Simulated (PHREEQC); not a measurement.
Predominance of As at 25 °C: total As 6e-05 mol/kgw, in an inert sodium salt; pH is set by adding NaOH or an inert acid, and the ionic strength runs from 0.010 to 0.15 mol/kgw over the map. No CO2 enters from the air. The second axis is pe, inside the stability field of water, with full redox equilibrium. Only these solids could form: Arsenolite, As_native.  Each point names the form that holds most of the As.

All values are PHREEQC results (ion-association model, wateq4f.dat), not measurements.

**Question.** At pe = 17, how does the predominant form change with pH (grid from 1 to 3, step 1)?

**Answer.** H3AsO4 (aq) at pH 1 to 2; H2AsO4- at pH 3.

**Question.** At pe = 5, how does the predominant form change with pH (grid from 1 to 13, step 1)?

**Answer.** H3AsO3 (aq) at pH 1 to 3; H2AsO4- at pH 4 to 7; HAsO4-2 at pH 8 to 11; AsO4-3 at pH 12 to 13.

Phases and species missing from the database can't appear, and slow reactions may keep a real system off this map.
